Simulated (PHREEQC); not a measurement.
Geothermal or formation water

A made-up water analysis in mg/kgw, 65 °C, pH 6.43, pe 8.3:

```
constituent              mg/kgw
-----------------------  ------
Na                         2000
K                         0.416
Ca                          229
Mg                         35.1
Cl                         2940
S(6) as SO4                 672
Alkalinity as HCO3           46
O(0) (dissolved oxygen)   0.902
Ba                         2.75
N(5) as NO3                1.05
B                         0.208
F                           5.7
```

Cl is adjusted to close the charge balance.
Valence states are taken as typed.

All values are PHREEQC results (ion-association model, wateq4f.dat), not measurements.

| Item | Value |
|---|---|
| ionic strength | 0.109 mol/kgw |

```csv
species,molality,activity,log γ
Cl-,0.0863,0.0640,-0.130
Na+,0.0861,0.0656,-0.118
SO4-2,0.00495,0.00166,-0.473
Ca+2,0.00490,0.00173,-0.451
Mg+2,0.00106,0.000391,-0.431
NaSO4-,0.000889,0.000684,-0.114
CaSO4,0.000781,0.000801,0.011
HCO3-,0.000704,0.000542,-0.114
CO2,0.000391,0.000401,0.011
MgSO4,0.000369,0.000379,0.011
F-,0.000271,0.000200,-0.131
O2,2.82e-5,2.89e-5,0.011
CaHCO3+,2.10e-5,1.63e-5,-0.109
```

Precipitation was switched off in this run. Saturation is exceeded, for instance for Barite, Fluorite; the values hold only as long as no solid forms. Complexes and solids missing from the database can't appear. At this temperature some constants are extrapolated from 25 °C, and those without enthalpy data are left unchanged. Real BF4- forms and hydrolyses slowly; the run takes it at equilibrium.
